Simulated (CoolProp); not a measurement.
The fluid at 293.15 K and 0.463 MPa flows at 19 m/s in a round tube of 100 mm bore and 45 µm roughness, fully developed (64/Re and Nu = 3.66 if laminar; Colebrook and Gnielinski if turbulent). The same conditions are run with several fluids, on thermodynamics alone (safety and materials aside).

Computed with CoolProp (reference Helmholtz-energy equation of state of each fluid (R1234yf: Lemmon 2022; R22: Kamei 1995; R125: Lemmon 2005; sulfur hexafluoride: Guder 2009; CF4 (R14): Platzer 1990)). The equations of Platzer and Polt are older, rougher fits.

Q: Rank R1234yf, R22, R125, sulfur hexafluoride, CF4 (R14) by Reynolds number, highest first.

A: R1234yf (3810000), sulfur hexafluoride (3710000), R125 (3680000), R22 (2490000), CF4 (R14) (1880000)

```
fluid                Darcy friction factor  pressure drop (Pa/m)  heat-transfer coefficient (W/(m² K))  mass flow (kg/h)
-------------------  ---------------------  --------------------  ------------------------------------  ----------------
R1234yf                             0.0165                   729                                   974             13200
R22                                 0.0165                   530                                   529              9540
R125                                0.0165                   735                                   887             13300
sulfur hexafluoride                 0.0165                   874                                   850             15800
CF4 (R14)                           0.0166                   510                                   518              9150
```

Transport values come from each fluid's own correlations; those of R1234yf, R22, CF4 (R14) are estimates that may be off by 10 % or more.
